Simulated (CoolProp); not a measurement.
Vapour-liquid equilibrium of R125 (1) + CF3OCH3 (HFE-143m) (2) at 17.65 °C; x and y are mole fractions of (1).

The numbers come from the multi-fluid Helmholtz-energy mixture model, Lemmon 2005 and Akasaka 2012; pair parameters Bell 2016 in CoolProp.

| x | bubble pressure, mixture model (MPa) | bubble pressure, Raoult's law (MPa) | y, mixture model | y, Raoult's law |
|---|---|---|---|---|
| 0.05 | 0.4885 | 0.4939 | 0.096 | 0.114 |
| 0.2 | 0.5772 | 0.5943 | 0.339 | 0.380 |
| 0.35 | … | 0.6948 | … | 0.569 |
| 0.5 | 0.7711 | 0.7952 | 0.674 | 0.710 |
| 0.65 | 0.8743 | 0.8956 | … | 0.820 |
| 0.8 | 0.9810 | 0.9960 | 0.890 | 0.908 |
| 0.95 | 1.092 | 1.096 | 0.974 | 0.979 |

What belongs in the gaps?


- 0.35, bubble pressure, mixture model (MPa): 0.6719
- 0.35, y, mixture model: 0.526
- 0.65, y, mixture model: 0.792

The largest gap from Raoult's law is -3.3 % in bubble pressure, at x = 0.35. No azeotrope shows between x = 0.05 and 0.95.

The pair parameters rest on a limited set of measurements; away from them the model extrapolates.
